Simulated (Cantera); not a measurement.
A Cantera script and what it prints.

```python
import numpy as np
import cantera as ct

gas_names = """
    H HF
""".split()
cond_names = """
    SrF2(s) SrF2(L) Sr(a) Sr(b) Sr(L)
""".split()


def load(file, names, dense=False):
    # The tables refer to 1 bar. Condensed volumes are neglected.
    table = {s.name: s for s in ct.Species.list_from_file(file)}
    out = []
    for n in names:
        d = dict(table[n].input_data)
        d["thermo"] = dict(d["thermo"], **{"reference-pressure": 1e5})
        if dense:
            d["equation-of-state"] = {"model": "constant-volume", "density": "1e6 g/cm^3"}
        out.append(ct.Species.from_dict(d))
    return out


species = {s.name: s for s in load("nasa_gas.yaml", gas_names) + load("nasa_condensed.yaml", cond_names)}
# Each term lists the table entries of one substance; the one whose range holds T is used.
reactions = {
    'SrF2 + 2 H(g) = Sr + 2 HF(g)':
        [(-1, ['SrF2(s)', 'SrF2(L)']), (-2, ['H']), (1, ['Sr(a)', 'Sr(b)', 'Sr(L)']), (2, ['HF'])],
}


def pick(names, T):
    return next(species[n] for n in names if species[n].thermo.min_temp <= T <= species[n].thermo.max_temp)


results = []
for label, terms in reactions.items():
    print(label)
    print("     T/K   dH/kJ  dS/(J/K)   dG/kJ   log10 K")
    for T in [423, 498, 573, 648, 723, 798, 873]:
        used = [(nu, pick(names, T)) for nu, names in terms]
        dH = sum(nu * s.thermo.h(T) for nu, s in used) / 1e6
        dS = sum(nu * s.thermo.s(T) for nu, s in used) / 1e3
        dG = dH - T * dS / 1e3
        logK = -dG * 1e6 / (ct.gas_constant * T * np.log(10))
        results.append((label, T, dH, dS, dG, logK, [s.name for _, s in used]))
        print(f"{T:8g} {dH:8.1f} {dS:8.1f} {dG:8.1f} {logK:8.2f}")
```

Result:

```
SrF2 + 2 H(g) = Sr + 2 HF(g)
     T/K   dH/kJ  dS/(J/K)   dG/kJ   log10 K
     423    232.7     80.8    198.5   -24.52
     498    230.4     75.8    192.7   -20.21
     573    228.0     71.3    187.2   -17.06
     648    225.6     67.3    182.0   -14.67
     723    223.2     63.8    177.0   -12.79
     798    220.8     60.6    172.4   -11.28
     873    219.2     58.7    167.9   -10.05
```

Standard-state values (1 bar) from the NASA 1993 polynomials, evaluated with Cantera. Condensed species are held in their standard states even where they would react or evaporate.
